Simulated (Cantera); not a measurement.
Cantera with NASA thermochemical tables; ideal gases at 1 bar, condensed phases pure. Values are per mole of reaction as written; species without (g) are pure solids or liquids, kept so even where they would boil at 1 bar.

6 CsOH ⇌ 3 H₂O(g) + O₃(g) + 6 Cs, with ΔH° = 1916.5 kJ and ΔS° = 724.0 J/K at 300 K.

Question: How far is the shortcut ΔG° ≈ ΔH°(300 K) − T·ΔS°(300 K) from the full temperature-dependent value at 525, 600, 675, 750, 825, 900, 975, 1050, 1125 K?

Answer: 
| T (K) | shortcut (kJ) | full (kJ) | difference (kJ) | difference in log10 K | condensed phases |
|---|---|---|---|---|---|
| 525 | 1536.5 | 1538.4 | -2.0 | 0.19 | CsOH(s), Cs(l) |
| 600 | 1482.2 | 1494.1 | -11.9 | 1.04 | CsOH(l), Cs(l) |
| 675 | 1427.9 | 1454.1 | -26.2 | 2.03 | CsOH(l), Cs(l) |
| 750 | 1373.6 | 1415.4 | -41.8 | 2.91 | CsOH(l), Cs(l) |
| 825 | 1319.3 | 1377.8 | -58.5 | 3.70 | CsOH(l), Cs(l) |
| 900 | 1265.0 | 1341.1 | -76.2 | 4.42 | CsOH(l), Cs(l) |
| 975 | 1210.7 | 1305.4 | -94.7 | 5.07 | CsOH(l), Cs(l) |
| 1050 | 1156.4 | 1270.4 | -114.0 | 5.67 | CsOH(l), Cs(l) |
| 1125 | 1102.1 | 1236.0 | -134.0 | 6.22 | CsOH(l), Cs(l) |
The shortcut ignores heat capacities and the phase changes listed.
